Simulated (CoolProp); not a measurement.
R1234ze(Z) at 298.15 K and 0.0974 MPa is throttled through a valve to 0.031 MPa with no heat exchange. Each further row changes one setting.

Values from CoolProp's reference Helmholtz-energy equation of state, Akasaka 2019.

| case | temperature change (K) | final density (kg/m³) |
|---|---|---|
| as stated | [?] | [?] |
| outlet pressure 0.0093 MPa | [?] | [?] |
| outlet pressure 0.0403 MPa | [?] | [?] |

Problem. What belongs in the gaps?

Solution. 
- as stated, temperature change (K): -2.7
- as stated, final density (kg/m³): 1.46
- outlet pressure 0.0093 MPa, temperature change (K): -3.6
- outlet pressure 0.0093 MPa, final density (kg/m³): 0.435
- outlet pressure 0.0403 MPa, temperature change (K): -2.3
- outlet pressure 0.0403 MPa, final density (kg/m³): 1.90
